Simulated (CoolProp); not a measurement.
A single-stage vapour-compression cycle with the fluid: evaporating at 256.15 K (dew point), condensing at 307.15 K (bubble point), superheat 2 K, subcooling 2 K, compressor efficiency 0.85, no pressure losses. The same conditions are run with several fluids, on thermodynamics alone (safety and materials aside).

Model: reference Helmholtz-energy equation of state of each fluid (R134a: Tillner-Roth 1994; carbonyl sulfide: Lemmon 2006; R1234yf: Lemmon 2022; R507A: Lemmon 2003; R11: Jacobsen 1992; R404A: Lemmon 2003), in CoolProp. Blends and air are pseudo-pure fits.

| fluid | cooling COP | pressure ratio | discharge temperature (K) | refrigerating effect (kJ/kg) | volumetric capacity (kJ/m³) |
|---|---|---|---|---|---|
| R134a | (withheld) | 5.72 | 322.7 | 145 | (withheld) |
| carbonyl sulfide | 3.45 | 4.20 | 362.1 | 222 | 2530 |
| R1234yf | 3.19 | 5.13 | 311.0 | 110 | 1060 |
| R507A | 3.04 | 4.60 | (withheld) | (withheld) | 1950 |
| R11 | 3.70 | 7.86 | 333.8 | 154 | 183 |
| R404A | 3.03 | 4.71 | 320.1 | (withheld) | 1890 |

Q: What belongs in the gaps?

A: 
- R134a, cooling COP: 3.37
- R134a, volumetric capacity (kJ/m³): 1100
- R507A, discharge temperature (K): 319.2
- R507A, refrigerating effect (kJ/kg): 108
- R404A, refrigerating effect (kJ/kg): 112
